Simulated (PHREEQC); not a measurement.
PHREEQC input (ion-association model, phreeqc.dat):

```
SOLUTION 1
  temp 25
  units mg/L
  pH 3.84
  pe 11.8
  Na 37.5
  K 8.21
  Ca 80.4
  Mg 44
  Cl 52.4
  S(6) 334 as SO4
  Zn 1.05
  Fe(3) 2.62
  Mn(2) 0.148
  Al 0.19
END
```

Output (species under 1e-12 mol/kgw left out):

```
Initial solution 1.

-----------------------------Solution composition------------------------------

	Elements           Molality       Moles

	Al                7.046e-06   7.046e-06
	Ca                2.007e-03   2.007e-03
	Cl                1.479e-03   1.479e-03
	Fe(3)             4.694e-05   4.694e-05
	K                 2.101e-04   2.101e-04
	Mg                1.811e-03   1.811e-03
	Mn(2)             2.695e-06   2.695e-06
	Na                1.632e-03   1.632e-03
	S(6)              3.479e-03   3.479e-03
	Zn                1.607e-05   1.607e-05

----------------------------Description of solution----------------------------

                                       pH  =   3.840
                                       pe  =  11.800
    Specific Conductance (µS/cm,  25°C)  = 920
                        Density (g/cm³)  =   0.99759
                               Volume (L)  =   1.00298
                        Activity of water  =   1.000
                 Ionic strength (mol/kgw)  =   1.354e-02
                       Mass of water (kg)  =   1.000e+00
                 Total alkalinity (eq/kg)  =  -2.142e-04
                       Temperature (°C)  =  25.00
                  Electrical balance (eq)  =   1.361e-03
 Percent error, 100*(Cat-|An|)/(Cat+|An|)  =   8.90
                               Iterations  =   5
                                  Total H  = 1.110127e+02
                                  Total O  = 5.552020e+01

----------------------------Distribution of species----------------------------

                                               Log       Log       Log    mole V
   Species          Molality    Activity  Molality  Activity     Gamma  cm³/mol

   H+              1.600e-04   1.445e-04    -3.796    -3.840    -0.044      0.00
   OH-             7.898e-11   7.001e-11   -10.102   -10.155    -0.052     -4.01
   H2O             5.551e+01   9.998e-01     1.744    -0.000     0.000     18.07
Al            7.046e-06
   AlSO4+          4.756e-06   4.233e-06    -5.323    -5.373    -0.051     (0)
   Al+3            1.943e-06   7.784e-07    -5.711    -6.109    -0.397    -41.79
   Al(SO4)2-       2.587e-07   2.302e-07    -6.587    -6.638    -0.051     (0)
   AlOH+2          8.413e-08   5.348e-08    -7.075    -7.272    -0.197    -27.51
   Al(OH)2+        3.247e-09   2.899e-09    -8.488    -8.538    -0.049     (0)
   AlHSO4+2        8.685e-11   5.425e-11   -10.061   -10.266    -0.204     (0)
   Al(OH)3         2.946e-12   2.955e-12   -11.531   -11.529     0.001     (0)
Ca            2.007e-03
   Ca+2            1.681e-03   1.068e-03    -2.774    -2.971    -0.197    -17.88
   CaSO4           3.256e-04   3.266e-04    -3.487    -3.486     0.001      7.50
   CaHSO4+         3.490e-07   3.103e-07    -6.457    -6.508    -0.051     (0)
   CaOH+           1.379e-12   1.226e-12   -11.860   -11.912    -0.051     (0)
Cl            1.479e-03
   Cl-             1.479e-03   1.312e-03    -2.830    -2.882    -0.052     18.15
   ZnCl+           3.200e-08   2.842e-08    -7.495    -7.546    -0.051    -13.88
   FeCl+2          1.402e-08   8.859e-09    -7.853    -8.053    -0.199     (0)
   MnCl+           8.639e-09   7.703e-09    -8.064    -8.113    -0.050     -3.03
   FeCl2+          5.824e-11   5.193e-11   -10.235   -10.285    -0.050     (0)
   ZnCl2           3.894e-11   3.906e-11   -10.410   -10.408     0.001    102.03
   MnCl2           4.399e-12   4.412e-12   -11.357   -11.355     0.001     85.89
   ZnOHCl          2.411e-12   2.419e-12   -11.618   -11.616     0.001     (0)
Fe(3)         4.694e-05
   Fe(OH)2+        2.561e-05   2.287e-05    -4.592    -4.641    -0.049     (0)
   FeOH+2          1.580e-05   9.983e-06    -4.801    -5.001    -0.199     (0)
   FeSO4+          4.727e-06   4.215e-06    -5.325    -5.375    -0.050     (0)
   Fe+3            5.581e-07   2.235e-07    -6.253    -6.651    -0.397     (0)
   Fe(SO4)2-       1.784e-07   1.586e-07    -6.749    -6.800    -0.051     (0)
   Fe(OH)3         2.031e-08   2.038e-08    -7.692    -7.691     0.001     (0)
   Fe2(OH)2+4      1.761e-08   2.682e-09    -7.754    -8.571    -0.817     (0)
   FeCl+2          1.402e-08   8.859e-09    -7.853    -8.053    -0.199     (0)
   FeHSO4+2        2.612e-09   1.631e-09    -8.583    -8.787    -0.204     (0)
   Fe3(OH)4+5      2.426e-10   1.281e-11    -9.615   -10.892    -1.277     (0)
   FeCl2+          5.824e-11   5.193e-11   -10.235   -10.285    -0.050     (0)
K             2.101e-04
   K+              2.076e-04   1.841e-04    -3.683    -3.735    -0.052      9.08
   KSO4-           2.491e-06   2.225e-06    -5.604    -5.653    -0.049     34.18
Mg            1.811e-03
   Mg+2            1.440e-03   9.225e-04    -2.842    -3.035    -0.193    -21.57
   MgSO4           3.707e-04   3.719e-04    -3.431    -3.430     0.001      5.84
   MgOH+           2.585e-11   2.317e-11   -10.588   -10.635    -0.048     (0)
Mn(2)         2.695e-06
   Mn+2            2.248e-06   1.441e-06    -5.648    -5.841    -0.193    -19.66
   MnSO4           4.393e-07   4.406e-07    -6.357    -6.356     0.001     22.54
   MnCl+           8.639e-09   7.703e-09    -8.064    -8.113    -0.050     -3.03
   MnCl2           4.399e-12   4.412e-12   -11.357   -11.355     0.001     85.89
Na            1.632e-03
   Na+             1.618e-03   1.441e-03    -2.791    -2.841    -0.050     -1.36
   NaSO4-          1.391e-05   1.242e-05    -4.857    -4.906    -0.049     14.47
S(6)          3.479e-03
   SO4-2           2.724e-03   1.720e-03    -2.565    -2.765    -0.200     14.83
   MgSO4           3.707e-04   3.719e-04    -3.431    -3.430     0.001      5.84
   CaSO4           3.256e-04   3.266e-04    -3.487    -3.486     0.001      7.50
   HSO4-           2.718e-05   2.417e-05    -4.566    -4.617    -0.051     40.36
   NaSO4-          1.391e-05   1.242e-05    -4.857    -4.906    -0.049     14.47
   AlSO4+          4.756e-06   4.233e-06    -5.323    -5.373    -0.051     (0)
   FeSO4+          4.727e-06   4.215e-06    -5.325    -5.375    -0.050     (0)
   ZnSO4           3.234e-06   3.244e-06    -5.490    -5.489     0.001     21.71
   KSO4-           2.491e-06   2.225e-06    -5.604    -5.653    -0.049     34.18
   MnSO4           4.393e-07   4.406e-07    -6.357    -6.356     0.001     22.54
   CaHSO4+         3.490e-07   3.103e-07    -6.457    -6.508    -0.051     (0)
   Al(SO4)2-       2.587e-07   2.302e-07    -6.587    -6.638    -0.051     (0)
   Fe(SO4)2-       1.784e-07   1.586e-07    -6.749    -6.800    -0.051     (0)
   Zn(SO4)2-2      7.259e-08   4.535e-08    -7.139    -7.343    -0.204    -12.72
   FeHSO4+2        2.612e-09   1.631e-09    -8.583    -8.787    -0.204     (0)
   AlHSO4+2        8.685e-11   5.425e-11   -10.061   -10.266    -0.204     (0)
Zn            1.607e-05
   Zn+2            1.273e-05   8.047e-06    -4.895    -5.094    -0.199    -25.10
   ZnSO4           3.234e-06   3.244e-06    -5.490    -5.489     0.001     21.71
   Zn(SO4)2-2      7.259e-08   4.535e-08    -7.139    -7.343    -0.204    -12.72
   ZnCl+           3.200e-08   2.842e-08    -7.495    -7.546    -0.051    -13.88
   ZnOH+           6.865e-11   6.103e-11   -10.163   -10.214    -0.051     (0)
   ZnCl2           3.894e-11   3.906e-11   -10.410   -10.408     0.001    102.03
   ZnOHCl          2.411e-12   2.419e-12   -11.618   -11.616     0.001     (0)

------------------------------Saturation indices-------------------------------

  Phase               SI** log IAP   log K(298 K,   1 atm)

  Al(OH)3(a)       -5.39      5.41   10.80  Al(OH)3
  Alunite          -3.15     -4.55   -1.40  KAl3(SO4)2(OH)6
  Fe(OH)3(a)       -0.02      4.87    4.89  Fe(OH)3
  Gibbsite         -2.70      5.41    8.11  Al(OH)3
  Goethite          5.87      4.87   -1.00  FeOOH
  Gypsum           -1.16     -5.74   -4.58  CaSO4:2H2O
  H2(g)           -31.33    -34.43   -3.10  H2
  H2O(g)           -1.50     -0.00    1.50  H2O
  Halite           -7.29     -5.72    1.57  NaCl
  Hausmannite     -24.23     36.80   61.03  Mn3O4
  Hematite         13.75      9.74   -4.01  Fe2O3
  Jarosite-K        3.03     -6.18   -9.21  KFe3(SO4)2(OH)6
  Manganite        -7.86     17.48   25.34  MnOOH
  O2(g)           -20.63    -23.52   -2.89  O2
  Pyrochroite     -13.36      1.84   15.20  Mn(OH)2
  Pyrolusite       -8.26     33.12   41.38  MnO2:H2O
  Sylvite          -7.52     -6.62    0.90  KCl
  Zn(OH)2(e)       -8.91      2.59   11.50  Zn(OH)2

**For a gas, SI = log10(fugacity). Fugacity = pressure * phi / 1 atm.
  For ideal gases, phi = 1.
```

No solid was allowed to form. Saturation is exceeded, for instance for Jarosite-K, Hematite (slow to form); the values hold only as long as no solid forms. Rows of some solids may be left out of the saturation table.
